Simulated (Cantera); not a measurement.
Input (Python, Cantera) and output of one run.

```python
import numpy as np
import cantera as ct

gas_names = """
    I2 PbI2 H2 HI ALI3
""".split()
cond_names = """
    Pb(cr) Pb(L) Na(cr) Na(L) NaI(s) NaI(L) AL(cr) AL(L)
""".split()


# ... load() reads the species with a 1 bar reference pressure and builds the phases ...
species = {s.name: s for s in load("nasa_gas.yaml", gas_names) + load("nasa_condensed.yaml", cond_names)}
# Each term lists the table entries of one substance; the one whose range holds T is used.
reactions = {
    'Pb + I2(g) = PbI2(g)':
        [(-1, ['Pb(cr)', 'Pb(L)']), (-1, ['I2']), (1, ['PbI2'])],
    '2 Na + I2(g) = 2 NaI':
        [(-2, ['Na(cr)', 'Na(L)']), (-1, ['I2']), (2, ['NaI(s)', 'NaI(L)'])],
    'H2(g) + I2(g) = 2 HI(g)':
        [(-1, ['H2']), (-1, ['I2']), (2, ['HI'])],
    '0.6667 Al + I2(g) = 0.6667 AlI3(g)':
        [(-0.6666666666666666, ['AL(cr)', 'AL(L)']), (-1, ['I2']), (0.6666666666666666, ['ALI3'])],
}


def pick(names, T):
    return next(species[n] for n in names if species[n].thermo.min_temp <= T <= species[n].thermo.max_temp)


results = []
for label, terms in reactions.items():
    print(label)
    print("     T/K   dH/kJ  dS/(J/K)   dG/kJ   log10 K")
    for T in [300, 773, 848, 923, 998, 1073, 1148, 1223]:
        used = [(nu, pick(names, T)) for nu, names in terms]
        dH = sum(nu * s.thermo.h(T) for nu, s in used) / 1e6
        dS = sum(nu * s.thermo.s(T) for nu, s in used) / 1e3
        dG = dH - T * dS / 1e3
        logK = -dG * 1e6 / (ct.gas_constant * T * np.log(10))
        results.append((label, T, dH, dS, dG, logK, [s.name for _, s in used]))
        print(f"{T:8g} {dH:8.1f} {dS:8.1f} {dG:8.1f} {logK:8.2f}")
```

Result:

```
Pb + I2(g) = PbI2(g)
     T/K   dH/kJ  dS/(J/K)   dG/kJ   log10 K
     300    -65.6     34.0    -75.8    13.20
     773    -74.5     18.3    -88.6     5.99
     848    -75.2     17.4    -89.9     5.54
     923    -75.9     16.6    -91.2     5.16
     998    -76.6     15.8    -92.4     4.84
    1073    -77.3     15.2    -93.6     4.56
    1148    -78.0     14.6    -94.7     4.31
    1223    -78.7     14.0    -95.8     4.09
2 Na + I2(g) = 2 NaI
     T/K   dH/kJ  dS/(J/K)   dG/kJ   log10 K
     300   -638.1   -166.2   -588.3   102.42
     773   -637.1   -168.8   -506.7    34.24
     848   -635.5   -166.8   -494.1    30.43
     923   -633.8   -164.8   -481.6    27.26
     998   -584.1   -111.7   -472.7    24.74
    1073   -581.6   -109.2   -464.4    22.61
    1148   -579.1   -107.0   -456.3    20.76
    1223   -576.6   -104.9   -448.3    19.15
H2(g) + I2(g) = 2 HI(g)
     T/K   dH/kJ  dS/(J/K)   dG/kJ   log10 K
     300     -9.7     21.8    -16.2     2.83
     773    -12.8     15.3    -24.6     1.66
     848    -13.1     14.9    -25.8     1.59
     923    -13.3     14.7    -26.9     1.52
     998    -13.5     14.5    -28.0     1.46
    1073    -13.6     14.4    -29.0     1.41
    1148    -13.8     14.2    -30.1     1.37
    1223    -13.9     14.2    -31.2     1.33
0.6667 Al + I2(g) = 0.6667 AlI3(g)
     T/K   dH/kJ  dS/(J/K)   dG/kJ   log10 K
     300   -191.3    -30.5   -182.1    31.71
     773   -192.2    -32.2   -167.3    11.31
     848   -192.5    -32.6   -164.9    10.16
     923   -192.9    -33.0   -162.4     9.19
     998   -200.4    -41.0   -159.4     8.34
    1073   -200.7    -41.3   -156.3     7.61
    1148   -201.0    -41.6   -153.2     6.97
    1223   -201.4    -41.9   -150.1     6.41
```

Standard-state values (1 bar) from the NASA 1993 polynomials, evaluated with Cantera. Condensed species are held in their standard states even where they would react or evaporate.
